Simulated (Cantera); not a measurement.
A freely propagating, adiabatic, planar premixed flame of 7.13 % C₂H₄, 19.5 % O₂, 73.4 % N₂, unburnt at 700 K and 61000 Pa; multicomponent+Soret transport, grid criteria slope 0.08 and curve 0.16, no radiation.

Detailed kinetics in Cantera: GRI-Mech 3.0 (53 species, 325 reactions). GRI-Mech 3.0 was tuned for natural gas; its chemistry of ethylene as a main component is partial and can be far from experiment. Burning velocities carry a grid error of a few per cent, more on coarse grids.

Question: Predict: laminar burning velocity; thermal thickness; peak x(O); peak x(C₂H₂); peak x(H); peak x(CH₂CO).

Answer: 
```
Item                         Value
------------------------  --------
laminar burning velocity  376 cm/s
thermal thickness         0.362 mm
peak x(O)                  0.00996
peak x(C₂H₂)               0.00385
peak x(H)                   0.0196
peak x(CH₂CO)              0.00392
```
